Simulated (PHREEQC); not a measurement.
PHREEQC input (ion-association model, phreeqc.dat):

```
SOLUTION 1
  temp 20
  units mmol/kgw
  pH 7 charge
  P 16
  Na 16.124
  S(6) 0.062
  Cl 0.27
  K 0.27
END
```

Output (species under 1e-10 mol/kgw left out):

```
Initial solution 1.

-----------------------------Solution composition------------------------------

	Elements           Molality       Moles

	Cl                2.700e-04   2.700e-04
	K                 2.700e-04   2.700e-04
	Na                1.612e-02   1.612e-02
	P                 1.600e-02   1.600e-02
	S(6)              6.200e-05   6.200e-05

----------------------------Description of solution----------------------------

                                       pH  =   4.667      Charge balance
                                       pe  =   4.000
    Specific Conductance (µS/cm,  20°C)  = 1118
                        Density (g/cm³)  =   0.99963
                               Volume (L)  =   1.00232
                        Activity of water  =   0.999
                 Ionic strength (mol/kgw)  =   1.654e-02
                       Mass of water (kg)  =   1.000e+00
                 Total alkalinity (eq/kg)  =  -9.467e-12
                       Temperature (°C)  =  20.00
                  Electrical balance (eq)  =   2.527e-11
 Percent error, 100*(Cat-|An|)/(Cat+|An|)  =   0.00
                               Iterations  =   9
                                  Total H  = 1.110444e+02
                                  Total O  = 5.557046e+01

----------------------------Distribution of species----------------------------

                                               Log       Log       Log    mole V
   Species          Molality    Activity  Molality  Activity     Gamma  cm³/mol

   H+              2.401e-05   2.154e-05    -4.620    -4.667    -0.047      0.00
   OH-             3.620e-10   3.177e-10    -9.441    -9.498    -0.057     -4.22
   H2O             5.551e+01   9.994e-01     1.744    -0.000     0.000     18.05
Cl            2.700e-04
   Cl-             2.700e-04   2.373e-04    -3.569    -3.625    -0.056     17.99
K             2.700e-04
   K+              2.699e-04   2.370e-04    -3.569    -3.625    -0.056      8.92
   KSO4-           6.190e-08   5.479e-08    -7.208    -7.261    -0.053     34.05
   KHPO4-          2.058e-08   1.822e-08    -7.687    -7.740    -0.053     38.59
Na            1.612e-02
   Na+             1.612e-02   1.423e-02    -1.793    -1.847    -0.054     -1.62
   NaSO4-          2.805e-06   2.483e-06    -5.552    -5.605    -0.053     14.70
   NaHPO4-         1.236e-06   1.094e-06    -5.908    -5.961    -0.053     34.72
P             1.600e-02
   H2PO4-          1.589e-02   1.407e-02    -1.799    -1.852    -0.053     33.42
   HPO4-2          6.465e-05   3.942e-05    -4.189    -4.404    -0.215      7.20
   H3PO4           4.182e-05   4.198e-05    -4.379    -4.377     0.002     47.12
   NaHPO4-         1.236e-06   1.094e-06    -5.908    -5.961    -0.053     34.72
   KHPO4-          2.058e-08   1.822e-08    -7.687    -7.740    -0.053     38.59
S(6)          6.200e-05
   SO4-2           5.906e-05   3.595e-05    -4.229    -4.444    -0.216     14.15
   NaSO4-          2.805e-06   2.483e-06    -5.552    -5.605    -0.053     14.70
   HSO4-           7.680e-08   6.765e-08    -7.115    -7.170    -0.055     39.99
   KSO4-           6.190e-08   5.479e-08    -7.208    -7.261    -0.053     34.05

------------------------------Saturation indices-------------------------------

  Phase               SI** log IAP   log K(293 K,   1 atm)

  H2(g)           -17.37    -20.46   -3.09  H2
  H2O(g)           -1.63     -0.00    1.63  H2O
  Halite           -7.04     -5.47    1.57  NaCl
  O2(g)           -50.24    -53.10   -2.85  O2
  Sylvite          -8.12     -7.25    0.87  KCl

**For a gas, SI = log10(fugacity). Fugacity = pressure * phi / 1 atm.
  For ideal gases, phi = 1.
```

No solid was allowed to form. Species that the database lacks are ignored. Rows of some solids may be left out of the saturation table. The pe isn't typed and stays at its default of 4, so the indices of metals, sulfur and redox gases mean little.
